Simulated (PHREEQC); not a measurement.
PHREEQC input (Pitzer model, pitzer.dat):

```
SOLUTION 1
  temp 30
  units mol/kgw
  pH 7 charge
  C(4) 0.795
  Na 1.59
  Br 0.074
  K 0.074
END
```

Output (species under 1e-08 mol/kgw left out):

```
Initial solution 1.

-----------------------------Solution composition------------------------------

	Elements           Molality       Moles

	Br                7.400e-02   7.400e-02
	C(4)              7.950e-01   7.950e-01
	K                 7.400e-02   7.400e-02
	Na                1.590e+00   1.590e+00

----------------------------Description of solution----------------------------

                                       pH  =  11.561      Charge balance
                                       pe  =   4.000
    Specific Conductance (µS/cm,  30°C)  = 81516
                        Density (g/cm³)  =   1.08134
                               Volume (L)  =   1.01098
                        Activity of water  =   0.968
                 Ionic strength (mol/kgw)  =   2.452e+00
                       Mass of water (kg)  =   1.000e+00
                 Total alkalinity (eq/kg)  =   1.590e+00
                       Total CO2 (mol/kg)  =   7.950e-01
                       Temperature (°C)  =  30.00
                  Electrical balance (eq)  =  -1.533e-08
 Percent error, 100*(Cat-|An|)/(Cat+|An|)  =  -0.00
                               Iterations  =  16
                         Gamma iterations  =   4
                      Osmotic coefficient  =   0.71740
                         Density of water  =   0.99564
                                  Total H  = 1.110274e+02
                                  Total O  = 5.789870e+01

----------------------------Distribution of species----------------------------

                                                    MacInnes  MacInnes
                                MacInnes       Log       Log       Log    mole V
   Species          Molality    Activity  Molality  Activity     Gamma  cm³/mol

   OH-             7.481e-03   5.174e-03    -2.126    -2.286    -0.160      0.24
   H2O             5.551e+01   9.677e-01     1.744    -0.014     0.000     18.09
Br            7.400e-02
   Br-             7.400e-02   4.660e-02    -1.131    -1.332    -0.201     26.05
C(4)          7.950e-01
   CO3-2           7.875e-01   5.500e-02    -0.104    -1.260    -1.156      3.72
   HCO3-           7.481e-03   3.001e-03    -2.126    -2.523    -0.397     30.38
   CO2             1.341e-08   1.770e-08    -7.873    -7.752     0.121     34.68
K             7.400e-02
   K+              7.400e-02   4.093e-02    -1.131    -1.388    -0.257     10.65
Na            1.590e+00
   Na+             1.590e+00   7.663e-01     0.201    -0.116    -0.317      0.46

------------------------------Saturation indices-------------------------------

  Phase               SI** log IAP   log K(303 K,   1 atm)

  CO2(g)           -6.23     -7.75   -1.52  CO2
  H2O(g)           -1.39     -0.01    1.38  H2O
  Kalicinite       -4.27    -14.21   -9.94  KHCO3
  Nahcolite        -2.19    -12.94  -10.74  NaHCO3
  Natron           -0.81     -1.63   -0.82  Na2CO3:10H2O
  Trona            -3.07    -14.46  -11.38  Na3H(CO3)2:2H2O

**For a gas, SI = log10(fugacity). Fugacity = pressure * phi / 1 atm.
  For ideal gases, phi = 1.
```

Precipitation was switched off in this run. In brines, pH and single-ion activities rest on the MacInnes convention. Rows of some solids may be left out of the saturation table. The pe isn't typed and stays at its default of 4, so the indices of metals, sulfur and redox gases mean little.
